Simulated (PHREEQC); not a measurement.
## Reverse-osmosis permeate

Synthetic water in mmol/kgw, 25 °C, pH 6.93, pe -0.8:

| constituent | mmol/kgw |
|---|---|
| Na | 0.0478 |
| K | 0.00473 |
| Ca | 0.0855 |
| Mg | 0.0332 |
| Cl | 0.127 |
| S(6) | 0.0405 |
| Alkalinity (meq/kgw) | 0.0847 |
| Fe(2) | 0.00482 |
| Si | 0.00035 |
| Mn(2) | 0.0089 |

Na is adjusted to close the charge balance.
Valence states are taken as typed.

Model: ion-association model, wateq4f.dat, run in PHREEQC.

Question: Give the saturation index SI = log(IAP/K) of Siderite (FeCO3), Magnesite (MgCO3), before anything precipitates. Which could form?

Answer: Siderite -1.96; Magnesite -3.98. All of them are undersaturated. (pH 6.93.)
